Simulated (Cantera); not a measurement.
Premixed flame

A freely propagating, adiabatic, planar premixed flame of C2H4 : O2 : N2 = 1 : 2.14 : 8.06 (molar parts), unburnt at 550 K and 5.00 bar; mixture-averaged transport, grid criteria slope 0.08 and curve 0.16, no radiation.

Computed with Cantera and GRI-Mech 3.0 (53 species, 325 reactions). GRI-Mech 3.0 was tuned for natural gas; its chemistry of ethylene as a main component is partial and can be far from experiment. Burning velocities carry a grid error of a few per cent, more on coarse grids.

```tsv
z (mm)	T (K)	u (m/s)	x C2H4	x O2	x HO2	x NO	x O	x H
-0.156	550	1.67	0.0892	0.191	1.26e-7	<1e-8	<1e-8	<1e-8
-0.104	551	1.67	0.0891	0.191	1.81e-6	<1e-8	<1e-8	<1e-8
-0.0782	553	1.68	0.0888	0.190	9.62e-6	<1e-8	<1e-8	<1e-8
-0.0522	573	1.75	0.0879	0.187	8.05e-5	2.95e-8	1.04e-8	<1e-8
-0.0261	822	2.56	0.0771	0.165	0.000894	8.38e-7	3.05e-6	1.18e-5
-0.0130	1228	3.92	0.0536	0.126	0.00121	3.86e-6	6.74e-5	0.000392
0	1665	5.44	0.0230	0.0783	0.000599	1.06e-5	0.000351	0.00197
0.0130	1970	6.53	0.00524	0.0429	0.000130	2.38e-5	0.000622	0.00442
0.0261	2144	7.14	0.000635	0.0219	3.21e-5	4.43e-5	0.000882	0.00688
0.0522	2261	7.51	3.13e-6	0.00605	5.73e-6	8.67e-5	0.00116	0.00967
0.104	2308	7.62	<1e-8	0.00154	1.81e-6	0.000124	0.000916	0.00966
0.209	2348	7.73	<1e-8	0.000771	9.57e-7	0.000140	0.000544	0.00748
0.417	2383	7.82	<1e-8	0.000374	4.42e-7	0.000148	0.000261	0.00506
```
x: mole fraction of selected species; z is measured from the peak of heat release.

| Item | Value |
|---|---|
| laminar burning velocity | 167 cm/s |
| thermal thickness | 0.0522 mm |
| peak x(HO2) | 0.00122 |
| peak x(O) | 0.00116 |
| peak x(H) | 0.0101 |
| grid points | 152 |
